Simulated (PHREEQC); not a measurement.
Part of a PHREEQC output (ion-association model, phreeqc.dat) (species under 1e-09 mol/kgw left out):

```
Initial solution 1.

-----------------------------Solution composition------------------------------

	Elements           Molality       Moles

	C(4)              1.200e-04   1.200e-04
	Cl                5.800e-03   5.800e-03
	Mg                2.900e-03   2.900e-03
	Na                2.400e-04   2.400e-04
	Si                1.400e-03   1.400e-03

----------------------------Description of solution----------------------------

                                       pH  =   7.767      Charge balance
                                       pe  =   4.000
    Specific Conductance (µS/cm,  86°C)  = 1863
                        Density (g/cm³)  =   0.96827
                               Volume (L)  =   1.03321
                        Activity of water  =   1.000
                 Ionic strength (mol/kgw)  =   8.841e-03
                       Mass of water (kg)  =   1.000e+00
                 Total alkalinity (eq/kg)  =   2.400e-04
                       Total CO2 (mol/kg)  =   1.200e-04
                       Temperature (°C)  =  86.00
                  Electrical balance (eq)  =  -6.288e-12
 Percent error, 100*(Cat-|An|)/(Cat+|An|)  =  -0.00
                               Iterations  =   7
                                  Total H  = 1.110182e+02
                                  Total O  = 5.551224e+01

----------------------------Distribution of species----------------------------

                                               Log       Log       Log    mole V
   Species          Molality    Activity  Molality  Activity     Gamma  cm³/mol

   OH-             2.185e-05   1.952e-05    -4.661    -4.710    -0.049     -4.86
   H+              1.886e-08   1.711e-08    -7.724    -7.767    -0.042      0.00
   H2O             5.551e+01   9.998e-01     1.744    -0.000     0.000     18.61
C(4)          1.200e-04
   HCO3-           1.093e-04   9.821e-05    -3.961    -4.008    -0.046     25.44
   MgHCO3+         4.227e-06   3.782e-06    -5.374    -5.422    -0.048      5.80
   CO2             3.852e-06   3.860e-06    -5.414    -5.413     0.001     37.81
   MgCO3           1.932e-06   1.936e-06    -5.714    -5.713     0.001    -17.08
   CO3-2           6.529e-07   4.255e-07    -6.185    -6.371    -0.186    -10.03
   NaCO3-          2.450e-08   2.192e-08    -7.611    -7.659    -0.048     -1.32
   NaHCO3          8.901e-09   8.919e-09    -8.051    -8.050     0.001      1.80
Cl            5.800e-03
   Cl-             5.800e-03   5.185e-03    -2.237    -2.285    -0.049     17.15
Mg            2.900e-03
   Mg+2            2.851e-03   1.868e-03    -2.545    -2.729    -0.184    -24.12
   MgOH+           4.257e-05   3.837e-05    -4.371    -4.416    -0.045     (0)
   MgHCO3+         4.227e-06   3.782e-06    -5.374    -5.422    -0.048      5.80
   MgCO3           1.932e-06   1.936e-06    -5.714    -5.713     0.001    -17.08
Na            2.400e-04
   Na+             2.400e-04   2.151e-04    -3.620    -3.667    -0.047      0.25
   NaCO3-          2.450e-08   2.192e-08    -7.611    -7.659    -0.048     -1.32
   NaHCO3          8.901e-09   8.919e-09    -8.051    -8.050     0.001      1.80
Si            1.400e-03
   H4SiO4          1.343e-03   1.346e-03    -2.872    -2.871     0.001     49.20
   H3SiO4-         5.684e-05   5.085e-05    -4.245    -4.294    -0.048     27.20
   H2SiO4-2        4.968e-09   3.238e-09    -8.304    -8.490    -0.186     (0)

------------------------------Saturation indices-------------------------------

  Phase               SI** log IAP   log K(359 K,   1 atm)

  Chalcedony        0.09     -2.87   -2.96  SiO2
  Chrysotile        6.79     32.67   25.88  Mg3Si2O5(OH)4
  CO2(g)           -3.49     -5.41   -1.93  CO2
  H2(g)           -23.78    -26.90   -3.12  H2
  H2O(g)           -0.23     -0.00    0.23  H2O
  Halite           -7.56     -5.95    1.61  NaCl
  O2(g)           -19.12    -22.23   -3.11  O2
  Quartz            0.36     -2.87   -3.23  SiO2
  Sepiolite         2.57     17.00   14.43  Mg2Si3O7.5OH:3H2O
  Sepiolite(d)     -1.66     17.00   18.66  Mg2Si3O7.5OH:3H2O
  SiO2(a)          -0.58     -2.87   -2.30  SiO2
  Talc             11.30     26.93   15.63  Mg3Si4O10(OH)2

**For a gas, SI = log10(fugacity). Fugacity = pressure * phi / 1 atm.
  For ideal gases, phi = 1.
```

### Question
What share of the Si does its main species hold, and what mean charge does dissolved Si carry?

### Answer
H4SiO4 holds 96 % of the Si; over all its species the charge per Si is -0.04.

This is a speciation only: nothing precipitates in the calculation. The solution is supersaturated, for example in Quartz (slow to form), Chalcedony (slow to form), so a real one may precipitate; this is no full list. Constants without temperature data keep their 25 °C values here. Rows of some solids may be left out of the saturation table. The pe isn't typed and stays at its default of 4, so the indices of metals, sulfur and redox gases mean little. Solids whose constants lack an enthalpy keep their 25 °C log K in the table.
